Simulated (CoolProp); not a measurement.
The fluid at 298.15 K and 0.00826 MPa is throttled through a valve to 0.00374 MPa with no heat exchange. The same conditions are run with several fluids, on thermodynamics alone (safety and materials aside).

The numbers come from the reference Helmholtz-energy equation of state of each fluid (acetone: Lemmon 2006; propane: Lemmon 2009; R13: Platzer 1990; dry air: Lemmon 2000; methanol: de Reuck 1993) in CoolProp. The equations of Platzer and Polt are older, rougher fits. Blends and air are pseudo-pure fits.

```tsv
fluid	temperature change (K)	final density (kg/m³)
acetone	(withheld)	0.0881
propane	-0.1	0.0666
R13	-0.1	(withheld)
dry air	(withheld)	0.0437
methanol	-2.1	0.0488
```

Problem. Complete the blanks.

Solution. 
- acetone, temperature change (K): -0.6
- R13, final density (kg/m³): 0.158
- dry air, temperature change (K): -0.0
